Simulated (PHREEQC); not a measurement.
Consider water at 55 °C with 0.02 mol HF, 0.018 mol (CH3)4NF, 0.0005 mol H4SiO4 and 0.28 mol H3PO4 per kg of water. Closed to the air; pH follows from the charge balance.

Equilibrium calculation in PHREEQC: ion-association model, phreeqc.dat.

No solid was allowed to form.

### Question
Order these F species by the share of F that they hold, largest first: HF2-, HF, F-, SiF6-2.

### Answer
HF (90 %), SiF6-2 (7.9 %), F- (1.5 %), HF2- (0.46 %)

The pH is 1.55 and the ionic strength 0.0518 mol/kgw. Complexes and solids missing from the database can't appear. (CH3)4N+ isn't in the database: it is added as a free cation with an ion size of 4 Å. Away from 25 °C the constants follow the database's enthalpies or fits; those with neither stay at their 25 °C values. SiF6-2 is the database's only silicon fluoride.
